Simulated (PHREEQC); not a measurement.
PHREEQC input (Pitzer model, pitzer.dat):

```
SOLUTION 1
  temp 25
  units mol/kgw
  pH 7 charge
  C(4) 3.711
  K 7.489
  Na 0.011
  Br 0.089
END
```

Output (species under 1e-10 mol/kgw left out):

```
Initial solution 1.

-----------------------------Solution composition------------------------------

	Elements           Molality       Moles

	Br                8.900e-02   8.900e-02
	C(4)              3.711e+00   3.711e+00
	K                 7.489e+00   7.489e+00
	Na                1.100e-02   1.100e-02

----------------------------Description of solution----------------------------

                                       pH  =  12.530      Charge balance
                                       pe  =   4.000
    Specific Conductance (µS/cm,  25°C)  = 138170
                        Density (g/cm³)  =   1.30236
                               Volume (L)  =   1.16939
                        Activity of water  =   0.785
                 Ionic strength (mol/kgw)  =   1.120e+01
                       Mass of water (kg)  =   1.000e+00
                 Total alkalinity (eq/kg)  =   7.411e+00
                       Total CO2 (mol/kg)  =   3.711e+00
                       Temperature (°C)  =  25.00
                  Electrical balance (eq)  =  -1.131e-12
 Percent error, 100*(Cat-|An|)/(Cat+|An|)  =  -0.00
                               Iterations  =  19
                         Gamma iterations  =   5
                      Osmotic coefficient  =   1.18598
                         Density of water  =   0.99704
                                  Total H  = 1.110326e+02
                                  Total O  = 6.664380e+01

----------------------------Distribution of species----------------------------

                                                    MacInnes  MacInnes
                                MacInnes       Log       Log       Log    mole V
   Species          Molality    Activity  Molality  Activity     Gamma  cm³/mol

   OH-             4.582e-03   2.691e-02    -2.339    -1.570     0.769     11.22
   H2O             5.551e+01   7.854e-01     1.744    -0.105     0.000     18.07
Br            8.900e-02
   Br-             8.900e-02   7.581e-02    -1.051    -1.120    -0.070     26.34
C(4)          3.711e+00
   CO3-2           3.695e+00   1.018e+00     0.568     0.008    -0.560     15.06
   HCO3-           1.558e-02   6.570e-03    -1.807    -2.182    -0.375     46.38
   CO2             2.523e-09   5.425e-09    -8.598    -8.266     0.333     34.43
K             7.489e+00
   K+              7.489e+00   3.806e+00     0.874     0.581    -0.294     14.37
Na            1.100e-02
   Na+             1.100e-02   2.530e-03    -1.959    -2.597    -0.638      2.23

------------------------------Saturation indices-------------------------------

  Phase               SI** log IAP   log K(298 K,   1 atm)

  CO2(g)           -6.80     -8.27   -1.47  CO2
  H2O(g)           -1.61     -0.10    1.50  H2O
  Kalicinite       -2.00    -11.94   -9.94  KHCO3
  Nahcolite        -4.38    -15.12  -10.74  NaHCO3
  Natron           -5.41     -6.23   -0.82  Na2CO3:10H2O
  Trona            -9.13    -20.51  -11.38  Na3H(CO3)2:2H2O

**For a gas, SI = log10(fugacity). Fugacity = pressure * phi / 1 atm.
  For ideal gases, phi = 1.
```

Precipitation was switched off in this run. In brines, pH and single-ion activities rest on the MacInnes convention. Rows of some solids may be left out of the saturation table. The pe isn't typed and stays at its default of 4, so the indices of metals, sulfur and redox gases mean little.
